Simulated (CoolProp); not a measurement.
The fluid at 259.04 K and 0.187 MPa (gas) is heated at constant pressure to 434.2 K. The same conditions are run with several fluids, on thermodynamics alone (safety and materials aside).

Values from CoolProp's reference Helmholtz-energy equation of state of each fluid (fluoroethane (R161): Wu 2012; R143a: Lemmon and Jacobsen 2000; dry air: Lemmon 2000; nitrogen: Span 2000; CHF3 (R23): Penoncello 2003). Blends and air are pseudo-pure fits.

| fluid | heat (kJ/kg) | final density (kg/m³) |
|---|---|---|
| fluoroethane (R161) | 247 | 2.51 |
| R143a | 183 | 4.39 |
| dry air | 177 | 1.50 |
| nitrogen | 183 | 1.45 |
| CHF3 (R23) | 141 | 3.64 |
